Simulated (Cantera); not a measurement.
A freely propagating, adiabatic, planar premixed flame of C₂H₄ : O₂ : N₂ = 1 : 3.53 : 13.1 (molar parts), equivalence ratio 0.85, unburnt at 475 K and 165 Torr; mixture-averaged transport, grid criteria slope 0.08 and curve 0.16, no radiation.

Cantera simulation using GRI-Mech 3.0 (53 species, 325 reactions); the numbers are that mechanism's predictions, not measurements. GRI-Mech 3.0 was tuned for natural gas; its chemistry of ethylene as a main component is partial and can be far from experiment. Burning velocities carry a grid error of a few per cent, more on coarse grids.

Q: How do the results move with these cheaper or finer settings: unity-Lewis-number transport; multicomponent transport; multicomponent+Soret transport; grid criteria slope 0.5, curve 1; grid criteria slope 0.25, curve 0.5; grid criteria slope 0.03, curve 0.06?

A: 
| setting | laminar burning velocity | thermal thickness | peak x(HO₂) | peak x(C₂H₆) | grid points |
|---|---|---|---|---|---|
| as above | 184 cm/s | 1.08 mm | 0.000581 | 0.000296 | 174 |
| unity-Lewis-number transport | 127 cm/s | 1.18 mm | 0.000568 | 5.42e-5 | 167 |
| multicomponent transport | 184 cm/s | 1.09 mm | 0.000582 | 0.000294 | 174 |
| multicomponent+Soret transport | 182 cm/s | 1.08 mm | 0.000598 | 0.000259 | 175 |
| grid criteria slope 0.5, curve 1 | 193 cm/s | 1.22 mm | 0.000575 | 0.000247 | 57 |
| grid criteria slope 0.25, curve 0.5 | 189 cm/s | 1.14 mm | 0.000576 | 0.000272 | 77 |
| grid criteria slope 0.03, curve 0.06 | 183 cm/s | 1.06 mm | 0.000582 | 0.000300 | 388 |
The base run took around 15 core-seconds (rough).
Unity Lewis numbers drop preferential diffusion, which matters most where H2 and H carry the flame; Soret adds thermal diffusion.
